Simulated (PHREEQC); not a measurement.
PHREEQC input (ion-association model, phreeqc.dat):

```
SOLUTION 1
  temp 49
  units mol/kgw
  pH 7 charge
  Cl 0.052
  S(6) 0.0187
  Cu(2) 0.0007
  Mn(2) 0.018
END
```

Output (species under 1e-10 mol/kgw left out):

```
Initial solution 1.

-----------------------------Solution composition------------------------------

	Elements           Molality       Moles

	Cl                5.200e-02   5.200e-02
	Cu(2)             7.000e-04   7.000e-04
	Mn(2)             1.800e-02   1.800e-02
	S(6)              1.870e-02   1.870e-02

----------------------------Description of solution----------------------------

                                       pH  =   1.480      Charge balance
                                       pe  =   4.000
    Specific Conductance (µS/cm,  49°C)  = 27192
                        Density (g/cm³)  =   0.99190
                               Volume (L)  =   1.01293
                        Activity of water  =   0.998
                 Ionic strength (mol/kgw)  =   9.053e-02
                       Mass of water (kg)  =   1.000e+00
                 Total alkalinity (eq/kg)  =  -5.200e-02
                       Temperature (°C)  =  49.00
                  Electrical balance (eq)  =  -3.306e-12
 Percent error, 100*(Cat-|An|)/(Cat+|An|)  =  -0.00
                               Iterations  =   8
                                  Total H  = 1.110644e+02
                                  Total O  = 5.558102e+01

----------------------------Distribution of species----------------------------

                                               Log       Log       Log    mole V
   Species          Molality    Activity  Molality  Activity     Gamma  cm³/mol

   H+              4.020e-02   3.309e-02    -1.396    -1.480    -0.084      0.00
   H2O             5.551e+01   9.979e-01     1.744    -0.001     0.000     18.23
Cl            5.200e-02
   Cl-             5.073e-02   3.882e-02    -1.295    -1.411    -0.116     18.55
   MnCl+           1.155e-03   9.025e-04    -2.938    -3.045    -0.107      0.71
   CuCl+           8.543e-05   6.561e-05    -4.068    -4.183    -0.115     -3.60
   MnCl2           1.498e-05   1.529e-05    -4.825    -4.816     0.009     63.99
   CuCl2           1.703e-06   1.739e-06    -5.769    -5.760     0.009     51.69
   MnCl3-          2.092e-07   1.635e-07    -6.680    -6.787    -0.107     42.82
   CuCl3-          4.622e-10   3.550e-10    -9.335    -9.450    -0.115     (0)
Cu(2)         7.000e-04
   Cu+2            5.332e-04   2.117e-04    -3.273    -3.674    -0.401    -26.31
   CuCl+           8.543e-05   6.561e-05    -4.068    -4.183    -0.115     -3.60
   CuSO4           7.970e-05   8.138e-05    -4.099    -4.089     0.009     15.31
   CuCl2           1.703e-06   1.739e-06    -5.769    -5.760     0.009     51.69
   CuCl3-          4.622e-10   3.550e-10    -9.335    -9.450    -0.115     (0)
Mn(2)         1.800e-02
   Mn+2            1.438e-02   5.707e-03    -1.842    -2.244    -0.401    -18.20
   MnSO4           2.453e-03   2.505e-03    -2.610    -2.601     0.009     14.65
   MnCl+           1.155e-03   9.025e-04    -2.938    -3.045    -0.107      0.71
   MnCl2           1.498e-05   1.529e-05    -4.825    -4.816     0.009     63.99
   MnCl3-          2.092e-07   1.635e-07    -6.680    -6.787    -0.107     42.82
S(6)          1.870e-02
   HSO4-           1.180e-02   9.185e-03    -1.928    -2.037    -0.109     41.55
   SO4-2           4.364e-03   1.615e-03    -2.360    -2.792    -0.432     17.32
   MnSO4           2.453e-03   2.505e-03    -2.610    -2.601     0.009     14.65
   CuSO4           7.970e-05   8.138e-05    -4.099    -4.089     0.009     15.31

------------------------------Saturation indices-------------------------------

  Phase               SI** log IAP   log K(322 K,   1 atm)

  H2(g)           -11.07    -14.21   -3.14  H2
  H2O(g)           -0.94     -0.00    0.94  H2O
  Hausmannite     -42.43     13.11   55.53  Mn3O4
  Manganite       -19.14      6.20   25.34  MnOOH
  O2(g)           -53.77    -56.80   -3.03  O2
  Pyrochroite     -14.48      0.72   15.20  Mn(OH)2
  Pyrolusite      -26.15     11.67   37.82  MnO2:H2O

**For a gas, SI = log10(fugacity). Fugacity = pressure * phi / 1 atm.
  For ideal gases, phi = 1.
```

Precipitation was switched off in this run. Species that the database lacks are ignored. Away from 25 °C the constants follow the database's enthalpies or fits; those with neither stay at their 25 °C values. Rows of some solids may be left out of the saturation table. The pe isn't typed and stays at its default of 4, so the indices of metals, sulfur and redox gases mean little. Solids whose constants lack an enthalpy keep their 25 °C log K in the table.
